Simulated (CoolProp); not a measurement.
The fluid at 293.15 K and 0.365 MPa (liquid) is heated at constant pressure to 312.6 K. The same conditions are run with several fluids, on thermodynamics alone (safety and materials aside).

Computed with CoolProp (reference Helmholtz-energy equation of state of each fluid (acetone: Lemmon 2006; cyclohexane: Zhou 2014; isopentane: Lemmon 2006; n-butane: Bücker 2006; R245fa: Akasaka 2015)).

### Question
Rank acetone, cyclohexane, isopentane, n-butane, R245fa by heat (kJ/kg), highest first.

### Answer
n-butane (394), isopentane (44.7), acetone (41.9), cyclohexane (36.6), R245fa (25.8)

| fluid | final phase | final density (kg/m³) |
|---|---|---|
| acetone | liquid | 769 |
| cyclohexane | liquid | 760 |
| isopentane | liquid | 600 |
| n-butane | gas | 9.06 |
| R245fa | liquid | 1300 |
